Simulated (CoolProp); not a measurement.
A single-stage vapour-compression cycle with the fluid: evaporating at 307.15 K (dew point), condensing at 365.15 K (bubble point), superheat 10 K, subcooling 8 K, compressor efficiency 0.9, no pressure losses. The same conditions are run with several fluids, on thermodynamics alone (safety and materials aside).

The numbers come from the reference Helmholtz-energy equation of state of each fluid (cyclopentane: Gedanitz 2015; R114: Platzer 1990; R227EA: Lemmon 2016; R21: Platzer 1990; n-perfluoropentane: Gao 2022; R1234ze(Z): Akasaka 2019) in CoolProp. The equations of Platzer and Polt are older, rougher fits.

Problem. Rank cyclopentane, R114, R227EA, R21, n-perfluoropentane, R1234ze(Z) by cooling COP, highest first.

Solution. cyclopentane (4.14), R21 (4.02), R1234ze(Z) (3.79), R114 (3.53), n-perfluoropentane (2.89), R227EA (2.68)

```csv
fluid,pressure ratio,discharge temperature (K),refrigerating effect (kJ/kg),volumetric capacity (kJ/m³)
cyclopentane,5.76,375.9,314,508
R114,4.25,365.1,78.9,1570
R227EA,4.04,367.0,49.5,2210
R21,4.58,398.6,176,1790
n-perfluoropentane,5.33,365.1,41.7,579
R1234ze(Z),4.73,374.9,140,1580
```

The compression ends wet for: R114; n-perfluoropentane.
